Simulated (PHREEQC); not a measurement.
Part of a PHREEQC output (ion-association model, phreeqc.dat) (species under 1e-09 mol/kgw left out):

```
Initial solution 1.

-----------------------------Solution composition------------------------------

	Elements           Molality       Moles

	Cu(2)             6.800e-05   6.800e-05
	K                 5.800e-05   5.800e-05
	N(5)              5.800e-05   5.800e-05
	S(6)              1.168e-03   1.168e-03

----------------------------Description of solution----------------------------

                                       pH  =   2.702      Charge balance
                                       pe  =   4.000
    Specific Conductance (µS/cm,  25°C)  = 882
                        Density (g/cm³)  =   1.01884
                               Volume (L)  =   0.98163
                        Activity of water  =   1.000
                 Ionic strength (mol/kgw)  =   3.410e-03
                       Mass of water (kg)  =   1.000e+00
                 Total alkalinity (eq/kg)  =  -2.200e-03
                       Temperature (°C)  =  25.00
                           Pressure (atm)  = 500.00
                  Electrical balance (eq)  =   1.095e-14
 Percent error, 100*(Cat-|An|)/(Cat+|An|)  =   0.00
                               Iterations  =  10
                                  Total H  = 1.110146e+02
                                  Total O  = 5.551106e+01

----------------------------Distribution of species----------------------------

                                               Log       Log       Log    mole V
   Species          Molality    Activity  Molality  Activity     Gamma  cm³/mol

   H+              2.101e-03   1.984e-03    -2.678    -2.702    -0.025      0.00
   H2O             5.551e+01   9.999e-01     1.744    -0.000     0.000     17.68
Cu(2)         6.800e-05
   Cu+2            6.274e-05   4.934e-05    -4.202    -4.307    -0.104    -22.47
   CuSO4           5.259e-06   5.264e-06    -5.279    -5.279     0.000     13.09
K             5.800e-05
   K+              5.773e-05   5.422e-05    -4.239    -4.266    -0.027     10.45
   KSO4-           2.738e-07   2.577e-07    -6.563    -6.589    -0.026     33.36
N(5)          5.800e-05
   NO3-            5.800e-05   5.444e-05    -4.237    -4.264    -0.028     28.97
S(6)          1.168e-03
   SO4-2           1.063e-03   8.324e-04    -2.973    -3.080    -0.106     12.73
   HSO4-           9.921e-05   9.323e-05    -4.003    -4.030    -0.027     39.38
   CuSO4           5.259e-06   5.264e-06    -5.279    -5.279     0.000     13.09
   KSO4-           2.738e-07   2.577e-07    -6.563    -6.589    -0.026     33.36

------------------------------Saturation indices-------------------------------

  Phase               SI** log IAP   log K(298 K, 500 atm)

  H2(g)           -13.45    -16.81   -3.35  H2
  H2O(g)           -1.35     -0.00    1.35  H2O
  O2(g)           -56.06    -59.22   -3.16  O2

**For a gas, SI = log10(fugacity). Fugacity = pressure * phi / 1 atm.
  For ideal gases, phi = 1.
```

**Question.** What share of the S does its main species hold, and what mean charge does dissolved S carry?

**Answer.** SO4-2 holds 91 % of the S; over all its species the charge per S is -1.91.

No solid was allowed to form. Under pressure, the constants of complexes without a molar volume in the database are unreliable. Rows of some solids may be left out of the saturation table. The pe isn't typed and stays at its default of 4, so the indices of metals, sulfur and redox gases mean little. Solids without a molar volume get a wrong pressure term in the table.
